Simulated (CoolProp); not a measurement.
A single-stage vapour-compression cycle with the fluid: evaporating at 252.15 K (dew point), condensing at 316.15 K (bubble point), superheat 5 K, subcooling 0 K, compressor efficiency 0.65, no pressure losses. The same conditions are run with several fluids, on thermodynamics alone (safety and materials aside).

Computed with CoolProp (reference Helmholtz-energy equation of state of each fluid (R410A: Lemmon 2003; hydrogen chloride: Thol 2018; sulfur dioxide: Gao 2016; isobutane: Bücker 2006; CF3OCH3 (HFE-143m): Akasaka 2012; R123: Younglove 1994)). Blends and air are pseudo-pure fits.

Question: Rank R410A, hydrogen chloride, sulfur dioxide, isobutane, CF3OCH3 (HFE-143m), R123 by cooling COP, highest first.

Answer: R123 (2.00), sulfur dioxide (1.98), isobutane (1.86), CF3OCH3 (HFE-143m) (1.79), R410A (1.69), hydrogen chloride (1.41)

```tsv
fluid	pressure ratio	discharge temperature (K)	refrigerating effect (kJ/kg)	volumetric capacity (kJ/m³)
R410A	6.78	377.4	147	2110
hydrogen chloride	4.87	454.3	213	6180
sulfur dioxide	11.4	498.6	314	579
isobutane	8.27	339.3	230	447
CF3OCH3 (HFE-143m)	8.31	345.4	125	698
R123	15.0	354.7	128	105
```
